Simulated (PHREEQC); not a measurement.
PHREEQC input (ion-association model, wateq4f.dat):

```
SOLUTION_SPECIES
  PO4-3 + 3H+ = H3PO4  # constants of phreeqc.dat
    -log_k 21.721
    -delta_h -10.1 kJ
SOLUTION 1
  temp 25
  units mol/kgw
  pH 7 charge
  N(5) 0.22
  Pb 0.11
  Cl 0.0038
  Ni 0.0019
  P 0.00012
  Na 0.00012
END
```

Output (species under 1e-08 mol/kgw left out):

```
Initial solution 1.

-----------------------------Solution composition------------------------------

	Elements           Molality       Moles

	Cl                3.800e-03   3.800e-03
	N(5)              2.200e-01   2.200e-01
	Na                1.200e-04   1.200e-04
	Ni                1.900e-03   1.900e-03
	P                 1.200e-04   1.200e-04
	Pb                1.100e-01   1.100e-01

----------------------------Description of solution----------------------------

                                       pH  =   4.324      Charge balance
                                       pe  =   4.000
                        Activity of water  =   0.995
                 Ionic strength (mol/kgw)  =   2.429e-01
                       Mass of water (kg)  =   1.000e+00
                 Total alkalinity (eq/kg)  =  -5.275e-17
                       Temperature (°C)  =  25.00
                  Electrical balance (eq)  =  -6.732e-16
 Percent error, 100*(Cat-|An|)/(Cat+|An|)  =  -0.00
                               Iterations  =   8
                                  Total H  = 1.110128e+02
                                  Total O  = 5.616676e+01

----------------------------Distribution of species----------------------------

                                               Log       Log       Log    mole V
   Species          Molality    Activity  Molality  Activity     Gamma  cm³/mol

   H+              6.006e-05   4.746e-05    -4.221    -4.324    -0.102      0.00
   H2O             5.551e+01   9.951e-01     1.744    -0.002     0.000     18.07
Cl            3.800e-03
   Cl-             2.217e-03   1.545e-03    -2.654    -2.811    -0.157     (0)
   PbCl+           1.575e-03   1.164e-03    -2.803    -2.934    -0.131     (0)
   NiCl+           2.974e-06   2.198e-06    -5.527    -5.658    -0.131     (0)
   PbCl2           2.696e-06   2.851e-06    -5.569    -5.545     0.024     (0)
   NiCl2           1.166e-08   1.233e-08    -7.933    -7.909     0.024     (0)
N(5)          2.200e-01
   NO3-            1.751e-01   1.186e-01    -0.757    -0.926    -0.169     (0)
   PbNO3+          4.492e-02   3.321e-02    -1.348    -1.479    -0.131     (0)
Na            1.200e-04
   Na+             1.200e-04   8.807e-05    -3.921    -4.055    -0.134     (0)
Ni            1.900e-03
   Ni+2            1.897e-03   5.665e-04    -2.722    -3.247    -0.525     (0)
   NiCl+           2.974e-06   2.198e-06    -5.527    -5.658    -0.131     (0)
   NiCl2           1.166e-08   1.233e-08    -7.933    -7.909     0.024     (0)
P             1.200e-04
   H2PO4-          1.190e-04   8.739e-05    -3.924    -4.059    -0.134     (0)
   H3PO4           5.774e-07   6.106e-07    -6.239    -6.214     0.024     (0)
   HPO4-2          4.110e-07   1.143e-07    -6.386    -6.942    -0.556     (0)
Pb            1.100e-01
   Pb+2            6.339e-02   1.893e-02    -1.198    -1.723    -0.525     (0)
   PbNO3+          4.492e-02   3.321e-02    -1.348    -1.479    -0.131     (0)
   PbCl+           1.575e-03   1.164e-03    -2.803    -2.934    -0.131     (0)
   Pb2OH+3         4.975e-05   3.280e-06    -4.303    -5.484    -1.181     (0)
   PbOH+           1.047e-05   7.740e-06    -4.980    -5.111    -0.131     (0)
   PbCl2           2.696e-06   2.851e-06    -5.569    -5.545     0.024     (0)

------------------------------Saturation indices-------------------------------

  Phase               SI** log IAP   log K(298 K,   1 atm)

  Bunsenite        -7.05      5.40   12.45  NiO
  Clpyromorphite   28.11    -56.32  -84.43  Pb5(PO4)3Cl
  Cotunnite        -2.58     -7.35   -4.77  PbCl2
  H2(g)           -16.65    -19.80   -3.15  H2
  H2O(g)           -1.51     -0.00    1.51  H2O
  Halite           -8.45     -6.87    1.58  NaCl
  Hxypyromorphite  13.61    -49.18  -62.79  Pb5(PO4)3OH
  Litharge         -5.80      6.92   12.72  PbO
  Massicot         -5.99      6.92   12.91  PbO
  Minium          -36.28     37.41   73.69  Pb3O4
  Ni(OH)2          -5.40      5.40   10.80  Ni(OH)2
  Ni3(PO4)2        -8.37    -39.67  -31.30  Ni3(PO4)2
  O2(g)           -49.90    -52.79   -2.89  O2
  Pb(OH)2          -1.23      6.92    8.15  Pb(OH)2
  Pb2O(OH)2       -12.36     13.84   26.20  PbO:Pb(OH)2
  Pb2O3           -30.55     30.49   61.04  Pb2O3
  PbHPO4            2.80     -8.66  -11.46  PbHPO4
  PbMetal         -13.99     -9.72    4.27  Pb
  PbO:0.3H2O       -6.06      6.92   12.98  PbO:0.33H2O
  Plattnerite     -25.73     23.57   49.30  PbO2

**For a gas, SI = log10(fugacity). Fugacity = pressure * phi / 1 atm.
  For ideal gases, phi = 1.
```

No solid was allowed to form. Saturation is exceeded, for instance for Clpyromorphite, Hxypyromorphite; the values hold only as long as no solid forms. Species that the database lacks are ignored. H3PO4, which wateq4f.dat lacks, is added to it with the constant of phreeqc.dat. The database has no phosphate complexes of Pb, Ni. Rows of some solids may be left out of the saturation table. The pe isn't typed and stays at its default of 4, so the indices of metals, sulfur and redox gases mean little.
